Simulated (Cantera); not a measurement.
Input: 1 mol Ti(NMe2)4, 1.9 mol NH3, equilibrated at 1850 K and 100000 Pa.

These are equilibrium values from Cantera (NASA tables, ideal gas, pure condensed phases), not measurements of a reactor. The feed counts by its element totals alone. TiC: taken at fixed stoichiometry. The numbers say what is thermodynamically allowed, not how fast it happens.

```csv
species,before,after
H2,0.832,0.823
N2,0.164,0.160
HCN,0.00288,0.0100
H,0.000491,0.00438
C2H2 (acetylene),0.000217,0.00182
HNC,0.000122,0.000759
CH3,5.39e-6,1.93e-5
CH4,0.000453,0.000189
"C(graphite), mol",6.93,6.74
"TiC(s), mol",1.00,1.00
```
Gas species are given as mole fractions.

Which change was made?
A. pressure from 100000 Pa to 1100 Pa
B. temperature from 1850 K to 1725 K
C. temperature from 1850 K to 2173 K
D. temperature from 1850 K to 1050 K

C, temperature from 1850 K to 2173 K
